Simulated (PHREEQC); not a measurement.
PHREEQC input (Pitzer model, pitzer.dat):

```
SOLUTION 1
  temp 30
  units mmol/kgw
  pH 7 charge
  Li 13
  C(4) 0.012
END
```

Output (species under 1e-08 mol/kgw left out):

```
Initial solution 1.

-----------------------------Solution composition------------------------------

	Elements           Molality       Moles

	C(4)              1.200e-05   1.200e-05
	Li                1.300e-02   1.300e-02

----------------------------Description of solution----------------------------

                                       pH  =  11.893      Charge balance
                                       pe  =   4.000
    Specific Conductance (µS/cm,  30°C)  = 3166
                        Density (g/cm³)  =   0.99602
                               Volume (L)  =   1.00431
                        Activity of water  =   1.000
                 Ionic strength (mol/kgw)  =   1.301e-02
                       Mass of water (kg)  =   1.000e+00
                 Total alkalinity (eq/kg)  =   1.300e-02
                       Total CO2 (mol/kg)  =   1.200e-05
                       Temperature (°C)  =  30.00
                  Electrical balance (eq)  =  -6.197e-13
 Percent error, 100*(Cat-|An|)/(Cat+|An|)  =  -0.00
                               Iterations  =  14
                         Gamma iterations  =   3
                      Osmotic coefficient  =   0.96196
                         Density of water  =   0.99564
                                  Total H  = 1.110254e+02
                                  Total O  = 5.551923e+01

----------------------------Distribution of species----------------------------

                                                    MacInnes  MacInnes
                                MacInnes       Log       Log       Log    mole V
   Species          Molality    Activity  Molality  Activity     Gamma  cm³/mol

   OH-             1.298e-02   1.146e-02    -1.887    -1.941    -0.054     -3.85
   H2O             5.551e+01   9.995e-01     1.744    -0.000     0.000     18.09
C(4)          1.200e-05
   CO3-2           1.180e-05   6.978e-06    -4.928    -5.156    -0.228     -3.00
   HCO3-           2.016e-07   1.775e-07    -6.695    -6.751    -0.055     25.18
Li            1.300e-02
   Li+             1.300e-02   1.156e-02    -1.886    -1.937    -0.051     -1.46

------------------------------Saturation indices-------------------------------

  Phase               SI** log IAP   log K(303 K,   1 atm)

  CO2(g)          -10.80    -12.33   -1.52  CO2
  H2O(g)           -1.38     -0.00    1.38  H2O

**For a gas, SI = log10(fugacity). Fugacity = pressure * phi / 1 atm.
  For ideal gases, phi = 1.
```

Precipitation was switched off in this run. Rows of some solids may be left out of the saturation table. The pe isn't typed and stays at its default of 4, so the indices of metals, sulfur and redox gases mean little.
